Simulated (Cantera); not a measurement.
Cantera with NASA thermochemical tables; ideal gases at 1 bar, condensed phases pure. Values are per mole of reaction as written; species without (g) are pure solids or liquids, kept so even where they would boil at 1 bar. ZrN: taken at fixed stoichiometry.

Q: Between 300 and 1973 K, where is each reaction favourable under standard conditions?
- 3 Zr + 2 N2O(g) = 3 ZrN + NO2(g)

A: 
- 3 Zr + 2 N2O(g) = 3 ZrN + NO2(g): ΔG° is -1165 kJ at 300 K and -846 kJ at 1973 K; it stays negative (K > 1). ΔH° is -1213 kJ and ΔS° -186 J/K at 1973 K.
